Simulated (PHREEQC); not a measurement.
PHREEQC input (Pitzer model, pitzer.dat):

```
SOLUTION 1
  temp 25
  units mmol/kgw
  pH 7 charge
  S(6) 43.9
  Li 2
  Mn 8.9
END
```

Output (species under 1e-08 mol/kgw left out):

```
Initial solution 1.

-----------------------------Solution composition------------------------------

	Elements           Molality       Moles

	Li                2.000e-03   2.000e-03
	Mn                8.900e-03   8.900e-03
	S(6)              4.390e-02   4.390e-02

----------------------------Description of solution----------------------------

                                       pH  =   1.465      Charge balance
                                       pe  =   4.000
    Specific Conductance (µS/cm,  25°C)  = 16725
                        Density (g/cm³)  =   1.00069
                               Volume (L)  =   1.00410
                        Activity of water  =   0.998
                 Ionic strength (mol/kgw)  =   9.183e-02
                       Mass of water (kg)  =   1.000e+00
                 Total alkalinity (eq/kg)  =  -6.800e-02
                       Temperature (°C)  =  25.00
                  Electrical balance (eq)  =  -6.479e-12
 Percent error, 100*(Cat-|An|)/(Cat+|An|)  =  -0.00
                               Iterations  =  16
                         Gamma iterations  =   4
                      Osmotic coefficient  =   0.84932
                         Density of water  =   0.99704
                                  Total H  = 1.110804e+02
                                  Total O  = 5.568182e+01

----------------------------Distribution of species----------------------------

                                                    MacInnes  MacInnes
                                MacInnes       Log       Log       Log    mole V
   Species          Molality    Activity  Molality  Activity     Gamma  cm³/mol

   H+              4.361e-02   3.427e-02    -1.360    -1.465    -0.105      0.00
   H2O             5.551e+01   9.985e-01     1.744    -0.001     0.000     18.07
Li            2.000e-03
   Li+             2.000e-03   1.586e-03    -2.699    -2.800    -0.101     -1.16
Mn            8.900e-03
   Mn+2            8.900e-03   2.578e-03    -2.051    -2.589    -0.538    -18.23
S(6)          4.390e-02
   HSO4-           2.439e-02   1.871e-02    -1.613    -1.728    -0.115     40.53
   SO4-2           1.951e-02   5.730e-03    -1.710    -2.242    -0.532     15.76

------------------------------Saturation indices-------------------------------

  Phase               SI** log IAP   log K(298 K,   1 atm)

  H2O(g)           -1.50     -0.00    1.50  H2O

**For a gas, SI = log10(fugacity). Fugacity = pressure * phi / 1 atm.
  For ideal gases, phi = 1.
```

No solid was allowed to form. Complexes and solids missing from the database can't appear. Rows of some solids may be left out of the saturation table. The pe isn't typed and stays at its default of 4, so the indices of metals, sulfur and redox gases mean little.
